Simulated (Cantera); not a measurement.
A freely propagating, adiabatic, planar premixed flame of C₂H₄ : O₂ : N₂ = 1 : 2 : 7.52 (molar parts), unburnt at 450 K and 0.360 bar; mixture-averaged transport, grid criteria slope 0.08 and curve 0.16, no radiation.

Model: GRI-Mech 3.0 (53 species, 325 reactions), integrated in Cantera. GRI-Mech 3.0 was tuned for natural gas; its chemistry of ethylene as a main component is partial and can be far from experiment. Burning velocities carry a grid error of a few per cent, more on coarse grids.

x: mole fraction of selected species; z is measured from the peak of heat release.

```json
[
 {"z (mm)": "-1.95", "T (K)": "450", "u (m/s)": "1.58", "x C₂H₄": "0.0950", "x O₂": "0.190", "x CO₂": "<1e-8", "x H₂": "0.000539", "x C₂H₂": "<1e-8", "x HCO": "<1e-8"},
 {"z (mm)": "-1.30", "T (K)": "450", "u (m/s)": "1.58", "x C₂H₄": "0.0949", "x O₂": "0.190", "x CO₂": "1.45e-7", "x H₂": "0.00198", "x C₂H₂": "9.56e-8", "x HCO": "<1e-8"},
 {"z (mm)": "-0.977", "T (K)": "451", "u (m/s)": "1.59", "x C₂H₄": "0.0946", "x O₂": "0.189", "x CO₂": "1.29e-6", "x H₂": "0.00434", "x C₂H₂": "8.00e-7", "x HCO": "<1e-8"},
 {"z (mm)": "-0.651", "T (K)": "465", "u (m/s)": "1.64", "x C₂H₄": "0.0938", "x O₂": "0.187", "x CO₂": "2.25e-5", "x H₂": "0.0104", "x C₂H₂": "1.27e-5", "x HCO": "<1e-8"},
 {"z (mm)": "-0.326", "T (K)": "710", "u (m/s)": "2.57", "x C₂H₄": "0.0832", "x O₂": "0.166", "x CO₂": "0.00107", "x H₂": "0.0257", "x C₂H₂": "0.000520", "x HCO": "?"},
 {"z (mm)": "-0.163", "T (K)": "1118", "u (m/s)": "4.15", "x C₂H₄": "0.0594", "x O₂": "0.127", "x CO₂": "0.00449", "x H₂": "0.0363", "x C₂H₂": "0.00240", "x HCO": "?"},
 {"z (mm)": "0", "T (K)": "1537", "u (m/s)": "5.85", "x C₂H₄": "0.0275", "x O₂": "0.0797", "x CO₂": "0.0104", "x H₂": "0.0456", "x C₂H₂": "0.00662", "x HCO": "?"},
 {"z (mm)": "0.163", "T (K)": "1833", "u (m/s)": "7.11", "x C₂H₄": "0.00712", "x O₂": "0.0439", "x CO₂": "0.0173", "x H₂": "0.0495", "x C₂H₂": "0.00852", "x HCO": "?"},
 {"z (mm)": "0.326", "T (K)": "2009", "u (m/s)": "7.85", "x C₂H₄": "0.00102", "x O₂": "0.0222", "x CO₂": "0.0242", "x H₂": "0.0492", "x C₂H₂": "0.00528", "x HCO": "?"},
 {"z (mm)": "0.651", "T (K)": "2131", "u (m/s)": "8.32", "x C₂H₄": "7.70e-6", "x O₂": "0.00564", "x CO₂": "0.0359", "x H₂": "0.0477", "x C₂H₂": "0.000756", "x HCO": "?"},
 {"z (mm)": "1.30", "T (K)": "2160", "u (m/s)": "8.41", "x C₂H₄": "<1e-8", "x O₂": "0.00115", "x CO₂": "0.0470", "x H₂": "0.0496", "x C₂H₂": "1.15e-5", "x HCO": "?"},
 {"z (mm)": "2.60", "T (K)": "2169", "u (m/s)": "8.43", "x C₂H₄": "<1e-8", "x O₂": "0.000794", "x CO₂": "0.0509", "x H₂": "0.0513", "x C₂H₂": "1.36e-8", "x HCO": "1.12e-7"},
 {"z (mm)": "5.21", "T (K)": "2180", "u (m/s)": "8.46", "x C₂H₄": "<1e-8", "x O₂": "0.000688", "x CO₂": "0.0511", "x H₂": "0.0515", "x C₂H₂": "<1e-8", "x HCO": "1.04e-7"}
]
```

### Question
Complete the blanks.

### Answer

- -0.326, x HCO: 3.05e-6
- -0.163, x HCO: 5.95e-5
- 0, x HCO: 0.000162
- 0.163, x HCO: 0.000113
- 0.326, x HCO: 5.77e-5
- 0.651, x HCO: 8.83e-6
- 1.30, x HCO: 2.39e-7
